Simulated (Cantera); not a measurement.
Feed: 1 mol Al, 3.6 mol NH3, 2.5 mol CO, equilibrated at 0.133 bar.

Method: chemical equilibrium by Gibbs-energy minimisation in Cantera with the NASA 1993 tables (ideal gas, pure condensed phases). Candidate condensed phases: Al, AlN, Al2O3, C, C6H6, C7H8, C8H18, H2O; 148 gas species. Kinetics and transport are ignored.

Q: At 1002 °C, list the 4 most abundant gas species with their mole fractions, and the condensed phases.

A: H2 0.658, N2 0.220, CO 0.122, CH4 0.000535. Condensed: Al2O3(s) + C(graphite).
